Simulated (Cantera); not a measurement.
Feed: 1 mol CCl4, 0.25 mol CH4, equilibrated at 158 Torr.

Method: chemical equilibrium by Gibbs-energy minimisation in Cantera with the NASA 1993 tables (ideal gas, pure condensed phases). Candidate condensed phases: C, C6H6, C7H8, C8H18; 91 gas species. Equilibrium is a limit: real reactors are often held back by kinetics, nucleation or transport.

**Question.** At 1800 °C, list the 5 most abundant gas species with their mole fractions, and the condensed phases.

**Answer.** Cl 0.636, HCl 0.273, Cl2 0.0911, C2Cl2 9.34e-5, H 1.04e-5. Condensed: C(graphite).
